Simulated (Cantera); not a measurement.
What does this Cantera script print?

```python
import numpy as np
import cantera as ct

gas_names = """
    H H2 N NH NH2 NH3 N2 N2H2 N2H4 Ti
""".split()
cond_names = """
    Ti(a) Ti(b) Ti(L) TiN(s) TiN(L)
""".split()


# ... load() reads the species with a 1 bar reference pressure and builds the phases ...
atoms = {
    'TiN': {'Ti': 1, 'N': 1},
    'H2': {'H': 2},
}
top_T = {}  # K; cautious upper limits of use, not melting points


# ... equilibrate(T, P, feed) seeds the gas with the atoms and calls Mixture.equilibrate('TP', solver="vcs", rtol=1e-11, max_steps=5000) ...
results = []
feed = {'TiN': 1, 'H2': 9.2}  # mol
T = 1950  # K
P = 100000  # Pa
mix = equilibrate(T, P, feed)
results.append((T, P, feed, dict(zip(mix.species_names, mix.species_moles))))
x = sorted(zip(gas.X, gas.species_names), reverse=True)
print(f"T = {T:g} K  P = {P:g} Pa  gas = {mix.phase_moles(0):.4g} mol")
print("   x: " + "  ".join(f"{s} {v:.3e}" for v, s in x if v > 1e-06))
print("   condensed (mol): " + ("  ".join(f"{mix.phase(i).name} {mix.phase_moles(i):.4g}"
      for i in range(1, mix.n_phases) if mix.phase_moles(i) > 1e-12) or "none"))
```

Result:

```
T = 1950 K  P = 100000 Pa  gas = 9.205 mol
   x: H2 9.989e-01  H 1.146e-03
   condensed (mol): TiN(s) 1
```

Method: chemical equilibrium by Gibbs-energy minimisation in Cantera with the NASA 1993 tables (ideal gas, pure condensed phases). TiN: taken at fixed stoichiometry.
